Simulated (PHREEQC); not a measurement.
Part of a PHREEQC output (ion-association model, phreeqc.dat) (species under 1e-09 mol/kgw left out):

```
Initial solution 1.

-----------------------------Solution composition------------------------------

	Elements           Molality       Moles

	F                 2.800e-02   2.800e-02
	K                 1.400e-02   1.400e-02

----------------------------Description of solution----------------------------

                                       pH  =   3.159      Charge balance
                                       pe  =   4.000
    Specific Conductance (µS/cm,  25°C)  = 1908
                        Density (g/cm³)  =   1.00005
                               Volume (L)  =   1.00104
                        Activity of water  =   0.999
                 Ionic strength (mol/kgw)  =   1.477e-02
                       Mass of water (kg)  =   1.000e+00
                 Total alkalinity (eq/kg)  =  -1.400e-02
                       Temperature (°C)  =  25.00
                           Pressure (atm)  = 50.00
                  Electrical balance (eq)  =  -1.227e-13
 Percent error, 100*(Cat-|An|)/(Cat+|An|)  =  -0.00
                               Iterations  =   7
                                  Total H  = 1.110264e+02
                                  Total O  = 5.550622e+01

----------------------------Distribution of species----------------------------

                                               Log       Log       Log    mole V
   Species          Molality    Activity  Molality  Activity     Gamma  cm³/mol

   H+              7.707e-04   6.940e-04    -3.113    -3.159    -0.045      0.00
   H2O             5.551e+01   9.993e-01     1.744    -0.000     0.000     18.03
F             2.800e-02
   F-              1.410e-02   1.245e-02    -1.851    -1.905    -0.054     -1.10
   HF              1.256e-02   1.261e-02    -1.901    -1.899     0.001     12.60
   HF2-            6.657e-04   5.894e-04    -3.177    -3.230    -0.053     22.16
K             1.400e-02
   K+              1.400e-02   1.236e-02    -1.854    -1.908    -0.054      9.25

------------------------------Saturation indices-------------------------------

  Phase               SI** log IAP   log K(298 K,  50 atm)

  H2(g)           -14.37    -17.49   -3.13  H2
  H2O(g)           -1.49     -0.00    1.49  H2O
  O2(g)           -54.52    -57.44   -2.92  O2

**For a gas, SI = log10(fugacity). Fugacity = pressure * phi / 1 atm.
  For ideal gases, phi = 1.
```

Task: What share of the F does its main species hold, and what mean charge does dissolved F carry?

Result: F- holds 50 % of the F; over all its species the charge per F is -0.53.

Precipitation was switched off in this run. Under pressure, the constants of complexes without a molar volume in the database are unreliable. Rows of some solids may be left out of the saturation table. The pe isn't typed and stays at its default of 4, so the indices of metals, sulfur and redox gases mean little. The printed conductance leaves out ions that have no diffusion coefficient in the database. Solids without a molar volume get a wrong pressure term in the table.
